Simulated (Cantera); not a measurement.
Cantera run:

```python
import numpy as np
import cantera as ct

gas_names = """
    H2O N2 NH3
""".split()
cond_names = """
    NbO(s) NbO(L) Nb2O5(s) Nb2O5(L)
""".split()


# ... load() reads the species with a 1 bar reference pressure and builds the phases ...
species = {s.name: s for s in load("nasa_gas.yaml", gas_names) + load("nasa_condensed.yaml", cond_names)}
# Each term lists the table entries of one substance; the one whose range holds T is used.
reactions = {
    '2 NbO + 3 H2O(g) + N2(g) = 2 NH3(g) + Nb2O5':
        [(-2, ['NbO(s)', 'NbO(L)']), (-3, ['H2O']), (-1, ['N2']), (2, ['NH3']), (1, ['Nb2O5(s)', 'Nb2O5(L)'])],
}


def pick(names, T):
    return next(species[n] for n in names if species[n].thermo.min_temp <= T <= species[n].thermo.max_temp)


results = []
for label, terms in reactions.items():
    print(label)
    print("     T/K   dH/kJ  dS/(J/K)   dG/kJ   log10 K")
    for T in [300, 848, 898, 948, 998, 1048, 1098, 1148, 1198]:
        used = [(nu, pick(names, T)) for nu, names in terms]
        dH = sum(nu * s.thermo.h(T) for nu, s in used) / 1e6
        dS = sum(nu * s.thermo.s(T) for nu, s in used) / 1e3
        dG = dH - T * dS / 1e3
        logK = -dG * 1e6 / (ct.gas_constant * T * np.log(10))
        results.append((label, T, dH, dS, dG, logK, [s.name for _, s in used]))
        print(f"{T:8g} {dH:8.1f} {dS:8.1f} {dG:8.1f} {logK:8.2f}")
```

Output:

```
2 NbO + 3 H2O(g) + N2(g) = 2 NH3(g) + Nb2O5
     T/K   dH/kJ  dS/(J/K)   dG/kJ   log10 K
     300   -426.7   -327.3   -328.5    57.19
     848   -419.1   -316.3   -150.9     9.29
     898   -417.8   -314.7   -135.1     7.86
     948   -416.4   -313.2   -119.4     6.58
     998   -415.0   -311.8   -103.8     5.43
    1048   -413.5   -310.4    -88.2     4.40
    1098   -412.1   -309.1    -72.7     3.46
    1148   -410.7   -307.8    -57.3     2.61
    1198   -409.3   -306.6    -42.0     1.83
```

Source: NASA polynomial tables (part measured, part estimated), evaluated in Cantera. NbO: taken at fixed stoichiometry. Condensed species are held in their standard states even where they would react or evaporate.
